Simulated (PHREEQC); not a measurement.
Part of a PHREEQC output (ion-association model, wateq4f.dat) (species under 1e-09 mol/kgw left out):

```
Initial solution 1.

-----------------------------Solution composition------------------------------

	Elements           Molality       Moles

	C(4)              2.000e-05   2.000e-05
	Fe(3)             6.100e-05   6.100e-05
	K                 2.800e-03   2.800e-03
	N(5)              1.830e-04   1.830e-04

----------------------------Description of solution----------------------------

                                       pH  =  11.375      Charge balance
                                       pe  =   4.000
                        Activity of water  =   1.000
                 Ionic strength (mol/kgw)  =   2.819e-03
                       Mass of water (kg)  =   1.000e+00
                 Total alkalinity (eq/kg)  =   2.678e-03
                       Total CO2 (mol/kg)  =   2.000e-05
                       Temperature (°C)  =  25.00
                  Electrical balance (eq)  =  -1.735e-18
 Percent error, 100*(Cat-|An|)/(Cat+|An|)  =  -0.00
                               Iterations  =  11
                                  Total H  = 1.110152e+02
                                  Total O  = 5.550959e+01

----------------------------Distribution of species----------------------------

                                               Log       Log       Log    mole V
   Species          Molality    Activity  Molality  Activity     Gamma  cm³/mol

   OH-             2.518e-03   2.374e-03    -2.599    -2.625    -0.026     (0)
   H2O             5.551e+01   9.999e-01     1.744    -0.000     0.000     18.07
C(4)          2.000e-05
   CO3-2           1.859e-05   1.480e-05    -4.731    -4.830    -0.099     (0)
   HCO3-           1.409e-06   1.331e-06    -5.851    -5.876    -0.025     (0)
Fe(3)         6.100e-05
   Fe(OH)4-        6.073e-05   5.737e-05    -4.217    -4.241    -0.025     (0)
   Fe(OH)3         2.651e-07   2.653e-07    -6.577    -6.576     0.000     (0)
K             2.800e-03
   K+              2.800e-03   2.640e-03    -2.553    -2.578    -0.025     (0)
N(5)          1.830e-04
   NO3-            1.830e-04   1.725e-04    -3.738    -3.763    -0.026     (0)

------------------------------Saturation indices-------------------------------

  Phase               SI** log IAP   log K(298 K,   1 atm)

  CO2(g)           -9.43    -10.90   -1.47  CO2
  Fe(OH)3(a)        1.09      5.98    4.89  Fe(OH)3
  Goethite          6.98      5.98   -1.00  FeOOH
  H2(g)           -30.75    -33.90   -3.15  H2
  H2O(g)           -1.51     -0.00    1.51  H2O
  Hematite         15.98     11.97   -4.01  Fe2O3
  Maghemite         5.58     11.97    6.39  Fe2O3
  O2(g)           -21.69    -24.58   -2.89  O2

**For a gas, SI = log10(fugacity). Fugacity = pressure * phi / 1 atm.
  For ideal gases, phi = 1.
```

**Question.** What share of the C does its main species hold, and what mean charge does dissolved C carry?

**Answer.** CO3-2 holds 93 % of the C; over all its species the charge per C is -1.93.

Precipitation was switched off in this run. The solution is supersaturated, for example in Fe(OH)3(a), Hematite (slow to form), so a real one may precipitate; this is no full list. Rows of some solids may be left out of the saturation table. The pe isn't typed and stays at its default of 4, so the indices of metals, sulfur and redox gases mean little.
